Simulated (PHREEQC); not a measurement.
**Brackish or sea water (model solution)**

Model water analysis in mmol/kgw, 25 °C, pH 7.02, pe 9.5:

```csv
constituent,mmol/kgw
Na,62.1
K,2.54
Ca,3.14
Mg,30
Cl,132
S(6),2.46
Alkalinity (meq/kgw),0.0575
O(0) (counted as O atoms),0.52
Ba,0.02
Br,0.354
Zn,0.271
Li,0.0752
Sr,3.36
```

Valence states are taken as typed.

The numbers come from PHREEQC with the ion-association model, phreeqc.dat.

Each row changes one thing in this solution. This is a speciation only: nothing precipitates in the calculation.

```tsv
case	Mg+2 (mol/kgw)	SO4-2 (mol/kgw)	Zn+2 (mol/kgw)	HCO3- (mol/kgw)	Ba+2 (mol/kgw)	CO2 (mol/kgw)	SI of Celestite (SrSO4)	SI of Barite (BaSO4)
as made	0.0291	0.00127	0.000232	4.42e-5	1.89e-5	6.92e-6	+0.29	+1.19
all concentrations times 2 at the same typed pH	0.0580	0.00221	0.000433	7.88e-5	3.78e-5	1.12e-5	+0.64	+1.52
Na from 62.1 to 31.1 mmol/kgw	0.0290	0.00126	0.000231	4.44e-5	1.89e-5	7.01e-6	+0.32	+1.22
temperature from 25 to 5 °C at the same typed pH	0.0293	0.00150	0.000248	4.60e-5	1.87e-5	1.06e-5	+0.29	+1.50
pH from 7.02 to 7.32 at the same alkalinity	0.0291	0.00127	0.000229	3.97e-5	1.89e-5	3.11e-6	+0.29	+1.19
```

Some of these states are supersaturated (in Barite, Celestite, for instance). Constants without temperature data keep their 25 °C values here.
